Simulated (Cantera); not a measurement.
A closed system holds: 1 mol CHF3, 0.084 mol CH4, at 2752 °C and 0.0120 Torr.

Cantera equilibrium calculation (NASA polynomials, part measured and part estimated; ideal gas, pure solids and liquids). Candidate condensed phases: C, C6H6, C7H8, C8H18; 95 gas species. Kinetics and transport are ignored.

Base state: F 0.553, H 0.241, C 0.184, HF 0.0113, C2 0.00544, CF 0.00308, C3 0.00244, H2 3.21e-5 (mole fractions); condensed: gas only.

Q: What changes in the equilibrium state with this change: pressure from 0.0120 Torr to 1.00 Torr?

A: 
```
species   before     after
-------  -------  --------
F          0.553     0.493
HF        0.0113     0.281
H          0.241    0.0802
C          0.184    0.0290
C3       0.00244    0.0669
CF       0.00308    0.0363
C2       0.00544    0.0113
C5       1.01e-7  0.000481
CF2      1.20e-6   0.00105
C4       4.05e-7  0.000146
C2H      6.02e-6  0.000347
H2       3.21e-5  0.000295
```

Q: What changes in the equilibrium state with this change: CHF3 replaced by CH2F2?

A: 
| species | before | after |
|---|---|---|
| H | 0.241 | 0.429 |
| F | 0.553 | 0.363 |
| C | 0.184 | 0.185 |
| HF | 0.0113 | 0.0133 |
| H2 | 3.21e-5 | 0.000101 |
| C2H | 6.02e-6 | 1.08e-5 |
| CF | 0.00308 | 0.00204 |
| C3 | 0.00244 | 0.00248 |
| C2 | 0.00544 | 0.00550 |

Q: What changes in the equilibrium state with this change: temperature from 2752 °C to 3227 °C?

A: 
```csv
species,before,after
F,0.553,0.553
H,0.241,0.246
C,0.184,0.200
HF,0.0113,0.000464
C2,0.00544,0.000236
C3,0.00244,2.27e-6
CF,0.00308,0.000165
```
